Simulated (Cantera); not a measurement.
# Ti(OiPr)₄ + H₂O + N₂ (titanium nitride, carbide and oxide coatings)

Charge: 1 mol Ti(OiPr)₄, 0.28 mol H₂O, 41 mol N₂, equilibrated at 0.00140 bar.

Equilibrium computed with Cantera from the NASA thermochemical tables; the gas is ideal and each condensed phase is pure. Candidate condensed phases: C, C₆H₆, C₇H₈, C₈H₁₈, H₂O, Ti, TiC, TiN, TiO, TiO₂, Ti₂O₃, Ti₃O₅, Ti₄O₇; 139 gas species. The feed counts by its element totals alone. TiN, TiC: taken at fixed stoichiometry. Condensed phases not in the tables: solid solutions among these carbides, nitrides and lower oxides. Rates play no part.

| T (°C) | x N₂ | x H₂ | x CO | x H | x HCN | n C(graphite) | n TiN(s) | n TiC(s) |
|---|---|---|---|---|---|---|---|---|
| 777 | 0.686 | 0.242 | 0.0725 | 1.07e-7 | 4.53e-6 | 7.72 | 1.00 | 0 |
| 877 | 0.686 | 0.242 | 0.0725 | 9.80e-7 | 1.70e-5 | 7.72 | 1.00 | 0 |
| 977 | 0.686 | 0.242 | 0.0725 | 6.35e-6 | 5.16e-5 | 7.72 | 1.00 | 0 |
| 1077 | 0.686 | 0.242 | 0.0725 | 3.13e-5 | 0.000133 | 7.71 | 1.00 | 0 |
| 1177 | 0.688 | 0.240 | 0.0719 | 0.000124 | 0.000298 | 6.70 | 0 | 1.00 |
| 1277 | 0.688 | 0.239 | 0.0718 | 0.000412 | 0.000603 | 6.68 | 0 | 1.00 |
| 1377 | 0.687 | 0.238 | 0.0718 | 0.00119 | 0.00112 | 6.65 | 0 | 1.00 |
| 1477 | 0.686 | 0.237 | 0.0718 | 0.00303 | 0.00193 | 6.60 | 0 | 1.00 |
| 1577 | 0.684 | 0.234 | 0.0716 | 0.00696 | 0.00311 | 6.52 | 0 | 1.000 |
| 1677 | 0.681 | 0.228 | 0.0713 | 0.0146 | 0.00475 | 6.40 | 0 | 1.000 |
| 1777 | 0.675 | 0.218 | 0.0708 | 0.0283 | 0.00686 | 6.25 | 0 | 1.000 |
x: gas mole fraction; n: condensed amount in mol.

From 777 °C to 1077 °C the condensed part is C(graphite) + TiN(s). From 1177 °C to 1777 °C the condensed part is C(graphite) + TiC(s).
